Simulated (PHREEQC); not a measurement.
PHREEQC input (ion-association model, phreeqc.dat):

```
SOLUTION 1
  temp 10
  units mol/kgw
  pH 7 charge
  K 0.0055
  Si 1.3e-06
END
```

Output (species under 1e-08 mol/kgw left out):

```
Initial solution 1.

-----------------------------Solution composition------------------------------

	Elements           Molality       Moles

	K                 5.500e-03   5.500e-03
	Si                1.300e-06   1.300e-06

----------------------------Description of solution----------------------------

                                       pH  =  12.238      Charge balance
                                       pe  =   4.000
    Specific Conductance (µS/cm,  10°C)  = 965
                        Density (g/cm³)  =   0.99999
                               Volume (L)  =   1.00032
                        Activity of water  =   1.000
                 Ionic strength (mol/kgw)  =   5.500e-03
                       Mass of water (kg)  =   1.000e+00
                 Total alkalinity (eq/kg)  =   5.500e-03
                       Temperature (°C)  =  10.00
                  Electrical balance (eq)  =   6.939e-18
 Percent error, 100*(Cat-|An|)/(Cat+|An|)  =   0.00
                               Iterations  =  10
                                  Total H  = 1.110179e+02
                                  Total O  = 5.551172e+01

----------------------------Distribution of species----------------------------

                                               Log       Log       Log    mole V
   Species          Molality    Activity  Molality  Activity     Gamma  cm³/mol

   OH-             5.499e-03   5.084e-03    -2.260    -2.294    -0.034     -4.97
   H2O             5.551e+01   9.998e-01     1.744    -0.000     0.000     18.02
K             5.500e-03
   K+              5.500e-03   5.086e-03    -2.260    -2.294    -0.034      8.43
Si            1.300e-06
   H3SiO4-         1.230e-06   1.138e-06    -5.910    -5.944    -0.034     27.42
   H2SiO4-2        6.210e-08   4.597e-08    -7.207    -7.338    -0.131     (0)

------------------------------Saturation indices-------------------------------

  Phase               SI** log IAP   log K(283 K,   1 atm)

  Chalcedony       -4.36     -8.10   -3.73  SiO2
  H2(g)           -32.50    -35.56   -3.05  H2
  H2O(g)           -1.91     -0.00    1.91  H2O
  O2(g)           -23.60    -26.36   -2.77  O2
  Quartz           -3.89     -8.10   -4.21  SiO2
  SiO2(a)          -5.26     -8.10   -2.84  SiO2

**For a gas, SI = log10(fugacity). Fugacity = pressure * phi / 1 atm.
  For ideal gases, phi = 1.
```

Precipitation was switched off in this run. Species that the database lacks are ignored. Away from 25 °C the constants follow the database's enthalpies or fits; those with neither stay at their 25 °C values. Rows of some solids may be left out of the saturation table. The pe isn't typed and stays at its default of 4, so the indices of metals, sulfur and redox gases mean little. Solids whose constants lack an enthalpy keep their 25 °C log K in the table.
